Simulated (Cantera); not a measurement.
# Adiabatic ignition

An adiabatic, constant-volume homogeneous reactor starts with 19.3 % CH₄, 18.3 % O₂, 62.4 % N₂, at 1425 K and 65000 Pa.

Model: GRI-Mech 3.0 (53 species, 325 reactions), integrated in Cantera.

```csv
t (s),T (K),P (bar),x CH₄,x O₂,x H₂O₂,x H₂O,x CH₂O
6.00e-6,1425,0.650,0.193,0.183,2.98e-9,2.22e-8,2.56e-9
1.66e-5,1425,0.650,0.193,0.183,1.85e-8,9.41e-8,2.12e-8
4.58e-5,1425,0.650,0.193,0.183,8.63e-8,5.67e-7,1.86e-7
0.000126,1425,0.650,0.193,0.183,2.52e-7,4.60e-6,1.94e-6
0.000349,1425,0.650,0.193,0.183,3.54e-7,3.96e-5,2.32e-5
0.000964,1426,0.651,0.192,0.183,4.87e-7,0.000304,0.000201
0.00266,1441,0.658,0.189,0.181,2.13e-6,0.00266,0.00123
0.00735,2678,1.48,2.48e-11,5.69e-5,1.15e-8,0.125,1.55e-8
0.0203,2678,1.49,2.48e-11,5.70e-5,1.16e-8,0.125,1.55e-8
0.0560,2678,1.49,2.48e-11,5.70e-5,1.16e-8,0.125,1.55e-8
0.155,2678,1.49,2.48e-11,5.70e-5,1.16e-8,0.125,1.55e-8
0.427,2678,1.49,2.48e-11,5.70e-5,1.16e-8,0.125,1.55e-8
1.18,2678,1.49,2.48e-11,5.70e-5,1.16e-8,0.125,1.55e-8
3.26,2678,1.49,2.48e-11,5.70e-5,1.16e-8,0.125,1.55e-8
9.00,2678,1.49,2.48e-11,5.70e-5,1.16e-8,0.125,1.55e-8
```
x: mole fraction; the columns are a selection and need not sum to one.

```json
{
  "time_of_steepest_temperature_rise": "4.45 ms",
  "temperature at 9.00 s": "2678 K",
  "equilibrium_temperature": "2678 K",
  "x(CH₄) at 9.00 s": "2.48e-11 (gas-phase equilibrium 2.78e-11)",
  "x(O₂) at 9.00 s": "5.70e-5 (gas-phase equilibrium 5.70e-5)",
  "x(H₂O₂) at 9.00 s": "1.16e-8 (gas-phase equilibrium 1.16e-8)"
}
```
